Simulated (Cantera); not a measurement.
A closed system holds: 1 mol Pb, 3.6 mol CO, 0.52 mol NH3, equilibrated at 0.133 bar.

These are equilibrium values from Cantera (NASA tables, ideal gas, pure condensed phases), not measurements of a reactor. Candidate condensed phases: C, C6H6, C7H8, C8H18, H2O, Pb, PbO, PbO2, Pb3O4; 139 gas species. Equilibrium is a limit: real reactors are often held back by kinetics, nucleation or transport. All values below are at 1123 K.

Base state: CO 0.769, H2 0.168, N2 0.0563, CO2 0.00476, Pb 0.00137, H2O 0.00113, CH4 0.000110 (mole fractions); condensed: C(graphite) + Pb(l).

Problem. What changes in the equilibrium state with this change: pressure from 0.133 bar to 10.0 mbar?

Solution. 
| species | before | after |
|---|---|---|
| CO | 0.769 | 0.761 |
| H2 | 0.168 | 0.165 |
| N2 | 0.0563 | 0.0550 |
| Pb | 0.00137 | 0.0183 |
| CO2 | 0.00476 | 0.000350 |
| CH4 | 0.000110 | 7.99e-6 |
| H2O | 0.00113 | 8.29e-5 |
| C(graphite), mol | 0.0267 | 0.00199 |
| Pb(l), mol | 0.994 | 0.914 |
